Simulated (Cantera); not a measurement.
A closed system holds: 1 mol SrF2, 13 mol H2O, 0.7 mol H2, at 133 Pa.

Method: chemical equilibrium by Gibbs-energy minimisation in Cantera with the NASA 1993 tables (ideal gas, pure condensed phases). Candidate condensed phases: H2O, Sr, SrF2, SrO, Sr(OH)2; 28 gas species. Mutual solubility and eutectic melting of coexisting phases are not modelled. Rates play no part.

Task: Which condensed phases are stable at each of these points (T (°C)): 800, 900, 1000, 1100, 1200, 1300, 1400, 1500, 1600, 1700, 1800, 1900?

Result: 
```tsv
T (°C)	condensed phases	Sr condensed (%)
800	SrF2(s) + SrO(s)	100.0
900	SrF2(s) + SrO(s)	100.0
1000	SrF2(s) + SrO(s)	100.0
1100	SrF2(s) + SrO(s)	99.9
1200	SrF2(s) + SrO(s)	98.9
1300	SrO(s)	97.0
1400	SrO(s)	95.2
1500	SrO(s)	92.9
1600	SrO(s)	89.7
1700	SrO(s)	85.0
1800	SrO(s)	77.0
1900	SrO(s)	60.6
```

From 800 °C to 1200 °C the condensed part is SrF2(s) + SrO(s). From 1300 °C to 1900 °C the condensed part is SrO(s).
